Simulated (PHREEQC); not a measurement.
Solution (72 °C): 34 mmol/kgw NH4HF2, 0.45 mmol/kgw H2SiF6 and 0.046 mmol/kgw H3AsO4. Closed to the air; pH follows from the charge balance.

Equilibrium calculation in PHREEQC: ion-association model, wateq4f.dat.

Q: Give the saturation index SI = log(IAP/K) of Chalcedony (SiO2), Quartz (SiO2), before anything precipitates. Which could form?

A: Chalcedony -5.53; Quartz -5.23. All of them are undersaturated. (pH 3.48.)

Away from 25 °C the constants follow the database's enthalpies or fits; those with neither stay at their 25 °C values. SiF6-2 is the database's only silicon fluoride.
